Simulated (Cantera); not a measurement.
What does this Cantera script print?

```python
import numpy as np
import cantera as ct

gas_names = """
    C CF CF2 CF3 CF4 CH CHF3 CH2 CH2F2 CH3 CH3F CH4 C2 C2F2 C2F4 C2H C2HF C2H2,acetylene C2H2,vinylidene
    C2H3,vinyl C2H4 C2H5 C2H6 C3 C3H3,propargyl C3H4,allene C3H4,propyne C3H4,cyclo- C3H5,allyl
    C3H6,propylene C3H6,cyclo- C3H7,n-propyl C3H7,i-propyl C3H8 C4 C4H2 C4H4,1,3-cyclo- C4H6,butadiene
    C4H6,2-butyne C4H6,cyclo- C4H8,1-butene C4H8,cis2-buten C4H8,tr2-butene C4H8,isobutene C4H8,cyclo-
    C4H9,n-butyl C4H9,i-butyl C4H9,s-butyl C4H9,t-butyl C4H10,isobutane C4H10,n-butane C5 C5H6,1,3cyclo-
    C5H8,cyclo- C5H10,1-pentene C5H10,cyclo- C5H11,pentyl C5H11,t-pentyl C5H12,n-pentane C5H12,i-pentane
    CH3C(CH3)2CH3 C6H2 C6H5,phenyl C6H6 C6H10,cyclo- C6H12,1-hexene C6H12,cyclo- C6H13,n-hexyl
    C7H7,benzyl C7H8 C7H14,1-heptene C7H15,n-heptyl C7H16,n-heptane C8H8,styrene C8H10,ethylbenz
    C8H16,1-octene C8H17,n-octyl C8H18,isooctane C8H18,n-octane C9H19,n-nonyl C10H8,naphthale
    C10H21,n-decyl C12H9,o-bipheny C12H10,bipheny F F2 H HF H2 H2F2 H3F3 H4F4 H5F5 H6F6 H7F7
""".split()
cond_names = """
    C(gr) C6H6(L) C7H8(L) C8H18(L),n-octa
""".split()


def load(file, names, dense=False):
    # The tables refer to 1 bar. Condensed volumes are neglected.
    table = {s.name: s for s in ct.Species.list_from_file(file)}
    out = []
    for n in names:
        d = dict(table[n].input_data)
        d["thermo"] = dict(d["thermo"], **{"reference-pressure": 1e5})
        if dense:
            d["equation-of-state"] = {"model": "constant-volume", "density": "1e6 g/cm^3"}
        out.append(ct.Species.from_dict(d))
    return out


gas = ct.Solution(thermo="ideal-gas", species=load("nasa_gas.yaml", gas_names))
cond = {s.name: ct.Solution(thermo="fixed-stoichiometry", species=[s], name=s.name)
        for s in load("nasa_condensed.yaml", cond_names, dense=True)}
atoms = {
    'c-C4F8': {'C': 4, 'F': 8},
    'F2': {'F': 2},
    'H2': {'H': 2},
}
top_T = {'C(gr)': 4500}  # K; cautious upper limits of use, not melting points


def equilibrate(T, P, feed):
    n = {}
    for name, mol in feed.items():
        for a, k in atoms[name].items():
            n[a] = n.get(a, 0.0) + k * mol
    gas.TPX = T, P, n
    mass = sum(n.values()) * gas.mean_molecular_weight
    gas.equilibrate("TP")
    valid = [c for c in cond.values() if c.min_temp <= T <= top_T.get(c.name, c.max_temp)]
    mix = ct.Mixture([(gas, mass / gas.mean_molecular_weight)] + [(c, 0.0) for c in valid])
    mix.T, mix.P = T, P
    mix.equilibrate("TP", solver="vcs", rtol=1e-11, max_steps=5000)
    return mix


results = []
T = 3423.15  # K
P = 3200  # Pa
for m in [0.67, 1.2, 2, 3.5, 6, 10, 18]:
    feed = {'c-C4F8': 1, 'F2': 0.17, 'H2': m}  # mol
    mix = equilibrate(T, P, feed)
    results.append((T, P, feed, dict(zip(mix.species_names, mix.species_moles))))

top = {s: max(r[3][s] / sum(r[3][g] for g in gas_names) for r in results) for s in gas_names}
cols = sorted((s for s in top if top[s] > 1e-06), key=lambda s: -top[s])[:8]
seen = [c for c in cond_names if any(r[3].get(c, 0) > 1e-12 for r in results)]
print("log10 of partial pressures in bar; condensed amounts in mol")
print(f"{'n(H2)':>10s}" + "".join(f"{s[:9]:>10s}" for s in cols + seen))
for T, P, feed, n in results:
    ng = sum(n[g] for g in gas_names)
    print(f"{feed['H2']:10.4g}" + "".join(f"{np.log10(max(n[s] / ng * P / 1e5, 1e-99)):10.3f}" for s in cols)
          + "".join(f"{n.get(c, 0):10.4g}" for c in seen))
```

Output:

```
log10 of partial pressures in bar; condensed amounts in mol
     n(H2)         H         F        HF        CF        C3        H2         C        C2
      0.67    -3.253    -1.690    -2.415    -2.557    -2.580    -5.894    -3.026    -3.277
       1.2    -2.954    -1.756    -2.182    -2.622    -2.575    -5.296    -3.024    -3.273
         2    -2.659    -1.867    -1.999    -2.733    -2.575    -4.707    -3.024    -3.273
       3.5    -2.292    -2.100    -1.864    -2.975    -2.605    -3.972    -3.034    -3.293
         6    -1.971    -2.433    -1.876    -3.347    -2.719    -3.330    -3.072    -3.369
        10    -1.786    -2.742    -2.000    -3.718    -2.907    -2.960    -3.135    -3.495
        18    -1.673    -3.054    -2.199    -4.119    -3.175    -2.735    -3.224    -3.673
```

These are equilibrium values from Cantera (NASA tables, ideal gas, pure condensed phases), not measurements of a reactor. The feed counts by its element totals alone.
